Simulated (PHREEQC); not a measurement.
PHREEQC input (Pitzer model, pitzer.dat):

```
SOLUTION 1
  temp 25
  units mmol/kgw
  pH 7 charge
  Br 2.3
  Cl 4.2
  Mg 2.1
  S(6) 0.48
  Mn 0.48
END
```

Output (species under 1e-10 mol/kgw left out):

```
Initial solution 1.

-----------------------------Solution composition------------------------------

	Elements           Molality       Moles

	Br                2.300e-03   2.300e-03
	Cl                4.200e-03   4.200e-03
	Mg                2.100e-03   2.100e-03
	Mn                4.800e-04   4.800e-04
	S(6)              4.800e-04   4.800e-04

----------------------------Description of solution----------------------------

                                       pH  =   2.693      Charge balance
                                       pe  =   4.000
    Specific Conductance (µS/cm,  25°C)  = 1487
                        Density (g/cm³)  =   0.99741
                               Volume (L)  =   1.00305
                        Activity of water  =   1.000
                 Ionic strength (mol/kgw)  =   1.041e-02
                       Mass of water (kg)  =   1.000e+00
                 Total alkalinity (eq/kg)  =  -2.300e-03
                       Temperature (°C)  =  25.00
                  Electrical balance (eq)  =  -3.949e-14
 Percent error, 100*(Cat-|An|)/(Cat+|An|)  =  -0.00
                               Iterations  =  13
                         Gamma iterations  =   3
                      Osmotic coefficient  =   0.94084
                         Density of water  =   0.99704
                                  Total H  = 1.110147e+02
                                  Total O  = 5.550814e+01

----------------------------Distribution of species----------------------------

                                                    MacInnes  MacInnes
                                MacInnes       Log       Log       Log    mole V
   Species          Molality    Activity  Molality  Activity     Gamma  cm³/mol

   H+              2.246e-03   2.027e-03    -2.649    -2.693    -0.045      0.00
   H2O             5.551e+01   9.998e-01     1.744    -0.000     0.000     18.07
Br            2.300e-03
   Br-             2.300e-03   2.067e-03    -2.638    -2.685    -0.046     24.73
Cl            4.200e-03
   Cl-             4.200e-03   3.777e-03    -2.377    -2.423    -0.046     18.14
Mg            2.100e-03
   Mg+2            2.100e-03   1.382e-03    -2.678    -2.860    -0.182    -21.61
Mn            4.800e-04
   Mn+2            4.800e-04   3.115e-04    -3.319    -3.507    -0.188    -19.83
S(6)          4.800e-04
   SO4-2           4.262e-04   2.508e-04    -3.370    -3.601    -0.230     14.73
   HSO4-           5.382e-05   4.842e-05    -4.269    -4.315    -0.046     40.34

------------------------------Saturation indices-------------------------------

  Phase               SI** log IAP   log K(298 K,   1 atm)

  Bischofite      -12.30     -7.71    4.59  MgCl2:6H2O
  Brucite         -14.58    -25.46  -10.88  Mg(OH)2
  Epsomite         -4.61     -6.46   -1.85  MgSO4:7H2O
  H2O(g)           -1.50     -0.00    1.50  H2O
  Hexahydrite      -4.89     -6.46   -1.57  MgSO4:6H2O
  Kieserite        -6.19     -6.46   -0.27  MgSO4:H2O
  Leonhardite      -5.57     -6.46   -0.89  MgSO4:4H2O
  MgCl2_2H2O      -22.26     -7.71   14.56  MgCl2:2H2O
  MgCl2_4H2O      -14.68     -7.71    6.98  MgCl2:4H2O
  Pentahydrite     -5.18     -6.46   -1.28  MgSO4:5H2O

**For a gas, SI = log10(fugacity). Fugacity = pressure * phi / 1 atm.
  For ideal gases, phi = 1.
```

No solid was allowed to form. Rows of some solids may be left out of the saturation table. The pe isn't typed and stays at its default of 4, so the indices of metals, sulfur and redox gases mean little.
